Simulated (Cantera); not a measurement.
Predominance diagram of Fe at 1002 °C against the partial pressures of O₂ and H₂O (log10, bar). Source: NASA polynomial tables (part measured, part estimated), evaluated in Cantera. Candidates: Fe(γ), FeO(s), Fe(OH)₂(s), Fe(OH)₃(s), Fe₂O₃(s), Fe₃O₄(s). Only these pure phases compete in this equilibrium. FeO: taken at fixed stoichiometry.

Question: Which phase is stable at these pairs, and which metal-bearing vapour leads over it? (-2.2, -10); (-7.7, -8); (-14.2, -4); (-18.6, -16); (-3.3, -2); (-23, -4); (-4.4, -2)

Answer: 
```json
[
 {"log p(O₂)": "-2.2", "log p(H₂O)": "-10", "phase": "Fe₂O₃(s)", "chief vapour": "FeO", "log p (bar)": "-14.5"},
 {"log p(O₂)": "-7.7", "log p(H₂O)": "-8", "phase": "Fe₃O₄(s)", "chief vapour": "FeO", "log p (bar)": "-13.3"},
 {"log p(O₂)": "-14.2", "log p(H₂O)": "-4", "phase": "FeO(s)", "chief vapour": "Fe(OH)₂", "log p (bar)": "-9.9"},
 {"log p(O₂)": "-18.6", "log p(H₂O)": "-16", "phase": "Fe(γ)", "chief vapour": "Fe", "log p (bar)": "-9.3"},
 {"log p(O₂)": "-3.3", "log p(H₂O)": "-2", "phase": "Fe₂O₃(s)", "chief vapour": "Fe(OH)₂", "log p (bar)": "-9.4"},
 {"log p(O₂)": "-23", "log p(H₂O)": "-4", "phase": "Fe(γ)", "chief vapour": "Fe", "log p (bar)": "-9.3"},
 {"log p(O₂)": "-4.4", "log p(H₂O)": "-2", "phase": "Fe₂O₃(s)", "chief vapour": "Fe(OH)₂", "log p (bar)": "-9.2"}
]
```
